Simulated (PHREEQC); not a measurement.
Part of a PHREEQC output (ion-association model, wateq4f.dat) (species under 1e-09 mol/kgw left out):

```
Initial solution 1.

-----------------------------Solution composition------------------------------

	Elements           Molality       Moles

	B                 6.400e-03   6.400e-03
	C(4)              1.000e-03   1.000e-03
	Cl                1.600e-02   1.600e-02
	Li                1.600e-02   1.600e-02
	Na                4.200e-03   4.200e-03

----------------------------Description of solution----------------------------

                                       pH  =   8.962      Charge balance
                                       pe  =   4.000
                        Activity of water  =   0.999
                 Ionic strength (mol/kgw)  =   2.027e-02
                       Mass of water (kg)  =   1.000e+00
                 Total alkalinity (eq/kg)  =   4.200e-03
                       Total CO2 (mol/kg)  =   1.000e-03
                       Temperature (°C)  =  48.00
                  Electrical balance (eq)  =  -3.313e-13
 Percent error, 100*(Cat-|An|)/(Cat+|An|)  =  -0.00
                               Iterations  =   5
                                  Total H  = 1.110295e+02
                                  Total O  = 5.552847e+01

----------------------------Distribution of species----------------------------

                                               Log       Log       Log    mole V
   Species          Molality    Activity  Molality  Activity     Gamma  cm³/mol

   OH-             5.018e-05   4.320e-05    -4.299    -4.365    -0.065     (0)
   H+              1.232e-09   1.090e-09    -8.909    -8.962    -0.053      0.00
   H2O             5.551e+01   9.993e-01     1.744    -0.000     0.000     18.22
B             6.400e-03
   H3BO3           3.342e-03   3.358e-03    -2.476    -2.474     0.002     (0)
   H2BO3-          3.058e-03   2.616e-03    -2.515    -2.582    -0.068     (0)
C(4)          1.000e-03
   HCO3-           9.034e-04   7.861e-04    -3.044    -3.105    -0.060     (0)
   CO3-2           8.259e-05   4.736e-05    -4.083    -4.325    -0.242     (0)
   NaCO3-          1.080e-05   9.395e-06    -4.967    -5.027    -0.060     (0)
   CO2             1.652e-06   1.660e-06    -5.782    -5.780     0.002     (0)
   NaHCO3          1.597e-06   1.604e-06    -5.797    -5.795     0.002     (0)
Cl            1.600e-02
   Cl-             1.600e-02   1.378e-02    -1.796    -1.861    -0.065     (0)
Li            1.600e-02
   Li+             1.600e-02   1.397e-02    -1.796    -1.855    -0.059     (0)
Na            4.200e-03
   Na+             4.188e-03   3.629e-03    -2.378    -2.440    -0.062     (0)
   NaCO3-          1.080e-05   9.395e-06    -4.967    -5.027    -0.060     (0)
   NaHCO3          1.597e-06   1.604e-06    -5.797    -5.795     0.002     (0)

------------------------------Saturation indices-------------------------------

  Phase               SI** log IAP   log K(321 K,   1 atm)

  CO2(g)           -4.09     -5.78   -1.69  CO2
  H2(g)           -25.92    -29.17   -3.24  H2
  H2O(g)           -0.96     -0.00    0.96  H2O
  Halite           -5.93     -4.30    1.63  NaCl
  Nahcolite        -5.19     -5.54   -0.35  NaHCO3
  Natron           -8.72     -9.21   -0.48  Na2CO3:10H2O
  O2(g)           -24.13    -27.16   -3.02  O2
  Thermonatrite    -9.18     -9.21   -0.02  Na2CO3:H2O
  Trona           -13.01    -14.75   -1.74  NaHCO3:Na2CO3:2H2O

**For a gas, SI = log10(fugacity). Fugacity = pressure * phi / 1 atm.
  For ideal gases, phi = 1.
```

Problem. What share of the C does its main species hold, and what mean charge does dissolved C carry?

Solution. HCO3- holds 90 % of the C; over all its species the charge per C is -1.08.

No solid was allowed to form. Constants without temperature data keep their 25 °C values here. Rows of some solids may be left out of the saturation table. The pe isn't typed and stays at its default of 4, so the indices of metals, sulfur and redox gases mean little. Solids whose constants lack an enthalpy keep their 25 °C log K in the table.
